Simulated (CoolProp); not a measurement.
The fluid at 153 K and 10.9 MPa flows at 0.15 m/s in a round tube of 4.6 mm bore and 15 µm roughness, fully developed (64/Re and Nu = 3.66 if laminar; Colebrook and Gnielinski if turbulent). The same conditions are run with several fluids, on thermodynamics alone (safety and materials aside).

Computed with CoolProp (reference Helmholtz-energy equation of state of each fluid (R142b: Lemmon 2006; propane: Lemmon 2009; R1234yf: Lemmon 2022; n-butane: Bücker 2006; ethane: Bücker 2006)).

Question: Rank R142b, propane, R1234yf, n-butane, ethane by Reynolds number, highest first.

Answer: ethane (1470), propane (690), R1234yf (449), n-butane (362), R142b (322)

| fluid | Darcy friction factor | pressure drop (Pa/m) | heat-transfer coefficient (W/(m² K)) | mass flow (kg/h) |
|---|---|---|---|---|
| R142b | 0.199 | 698 | 110 | 12.9 |
| propane | 0.0927 | 152 | 144 | 6.01 |
| R1234yf | 0.142 | 526 | 94.0 | 13.5 |
| n-butane | 0.177 | 312 | 138 | 6.49 |
| ethane | 0.0436 | 62.8 | 163 | 5.28 |

Transport values come from each fluid's own correlations; those of R142b, R1234yf are estimates that may be off by 10 % or more.
